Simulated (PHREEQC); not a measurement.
Predominance of As at 25 °C: total As 0.0004 mol/kgw, in an inert sodium salt; pH is set by adding NaOH or an inert acid, and the ionic strength runs from 0.0022 to 0.14 mol/kgw over the map. No CO2 enters from the air. The second axis is pe, inside the stability field of water, with full redox equilibrium. Only these solids could form: Arsenolite, As_native.  Each point names the form that holds most of the As.

Model: ion-association model, wateq4f.dat, run in PHREEQC.

Q: Which form predominates at each of these points? (1) pH 9, pe 0.5 (Eh 0.03 V); (2) pH 13, pe -7 (Eh -0.41 V); (3) pH 10, pe 0.5 (Eh 0.03 V).

A: (1) HAsO4-2; (2) AsO4-3; (3) HAsO4-2.

Phases and species missing from the database can't appear, and slow reactions may keep a real system off this map.
